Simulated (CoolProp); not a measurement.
R1234yf at 298.15 K and 0.486 MPa flows at 0.2 m/s in a round tube of 10 mm bore and 0.25 µm roughness, fully developed (64/Re and Nu = 3.66 if laminar; Colebrook and Gnielinski if turbulent). Each further row changes one setting.

Model: reference Helmholtz-energy equation of state, Lemmon 2022, in CoolProp.

```tsv
case	Reynolds number	Darcy friction factor	pressure drop (Pa/m)	heat-transfer coefficient (W/(m² K))	mass flow (kg/h)
as stated	4060	0.0398	2.01	19.9	1.43
velocity 0.4 m/s	8110	0.0327	6.61	37.9	2.86
diameter 20 mm	8110	0.0327	0.826	18.9	5.72
```

Viscosity comes from a separate model (Bell 2016), an estimate that may be off by 10 % or more. Thermal conductivity comes from a separate model (Perkins 2011).
